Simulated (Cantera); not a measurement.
## Reactions in the system Cl-Li-N

Source: NASA polynomial tables (part measured, part estimated), evaluated in Cantera. Values are per mole of reaction as written; species without (g) are pure solids or liquids, kept so even where they would boil at 1 bar.

LiCl ⇌ Li + Cl(g)

| T (K) | ΔH° (kJ) | ΔS° (J/K) | ΔG° (kJ) | log10 K | condensed phases |
|---|---|---|---|---|---|
| 300 | 529.6 | 135.0 | 489.1 | -85.15 | LiCl(s), Li(s) |
| 475 | 532.4 | 141.2 | 465.3 | -51.17 | LiCl(s), Li(l) |
| 525 | 532.4 | 141.1 | 458.3 | -45.60 | LiCl(s), Li(l) |
| 575 | 532.3 | 140.9 | 451.2 | -40.99 | LiCl(s), Li(l) |
| 625 | 532.1 | 140.7 | 444.2 | -37.12 | LiCl(s), Li(l) |
| 675 | 531.9 | 140.3 | 437.2 | -33.83 | LiCl(s), Li(l) |

Li(g) + Cl(g) ⇌ LiCl

```json
[
 {"T (K)": "300", "ΔH° (kJ)": "-688.8", "ΔS° (J/K)": "-244.6", "ΔG° (kJ)": "-615.5", "log10 K": "107.16"},
 {"T (K)": "475", "ΔH° (kJ)": "-687.5", "ΔS° (J/K)": "-241.3", "ΔG° (kJ)": "-572.9", "log10 K": "63.00"},
 {"T (K)": "525", "ΔH° (kJ)": "-687.0", "ΔS° (J/K)": "-240.3", "ΔG° (kJ)": "-560.9", "log10 K": "55.80"},
 {"T (K)": "575", "ΔH° (kJ)": "-686.5", "ΔS° (J/K)": "-239.3", "ΔG° (kJ)": "-548.9", "log10 K": "49.86"},
 {"T (K)": "625", "ΔH° (kJ)": "-685.9", "ΔS° (J/K)": "-238.3", "ΔG° (kJ)": "-537.0", "log10 K": "44.88"},
 {"T (K)": "675", "ΔH° (kJ)": "-685.2", "ΔS° (J/K)": "-237.3", "ΔG° (kJ)": "-525.1", "log10 K": "40.63"}
]
```

N2(g) + 6 Li(g) ⇌ 2 Li3N

| T (K) | ΔH° (kJ) | ΔS° (J/K) | ΔG° (kJ) | log10 K |
|---|---|---|---|---|
| 300 | -1284.9 | -899.0 | -1015.2 | 176.76 |
| 475 | -1281.9 | -891.9 | -858.3 | 94.38 |
| 525 | -1279.9 | -887.9 | -813.8 | 80.97 |
| 575 | -1277.5 | -883.4 | -769.5 | 69.90 |
| 625 | -1274.6 | -878.6 | -725.5 | 60.63 |
| 675 | -1271.2 | -873.4 | -681.6 | 52.75 |

N2(g) + 6 LiCl ⇌ 3 Cl2(g) + 2 Li3N

```csv
T (K),ΔH° (kJ),ΔS° (J/K),ΔG° (kJ),log10 K
300,2120.3,246.7,2046.3,-356.28
475,2110.4,220.6,2005.7,-220.56
525,2108.1,215.8,1994.8,-198.47
575,2105.9,211.8,1984.1,-180.24
625,2103.8,208.4,1973.6,-164.94
675,2101.9,205.4,1963.2,-151.92
```
